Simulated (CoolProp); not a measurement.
The fluid at 293.15 K and 15.4 MPa flows at 0.37 m/s in a round tube of 10 mm bore and 1.5 µm roughness, fully developed (64/Re and Nu = 3.66 if laminar; Colebrook and Gnielinski if turbulent). The same conditions are run with several fluids, on thermodynamics alone (safety and materials aside).

Computed with CoolProp (reference Helmholtz-energy equation of state of each fluid (propylene: Lemmon 2013; CH2F2 (R32): Tillner-Roth 1997; CHF3 (R23): Penoncello 2003; R507A: Lemmon 2003; R143a: Lemmon and Jacobsen 2000)). Blends and air are pseudo-pure fits.

Q: Rank propylene, CH2F2 (R32), CHF3 (R23), R507A, R143a by Reynolds number, highest first.

A: CHF3 (R23) (38600), R143a (26600), CH2F2 (R32) (26300), R507A (22600), propylene (16700)

| fluid | Darcy friction factor | pressure drop (Pa/m) | heat-transfer coefficient (W/(m² K)) | mass flow (kg/h) |
|---|---|---|---|---|
| propylene | 0.0274 | 103 | 1000 | 57.3 |
| CH2F2 (R32) | 0.0246 | 176 | 1510 | 109 |
| CHF3 (R23) | 0.0226 | 166 | 1220 | 112 |
| R507A | 0.0255 | 204 | 938 | 122 |
| R143a | 0.0245 | 174 | 1030 | 108 |

Transport values come from each fluid's own correlations; those of propylene, CH2F2 (R32), R143a are estimates that may be off by 10 % or more.
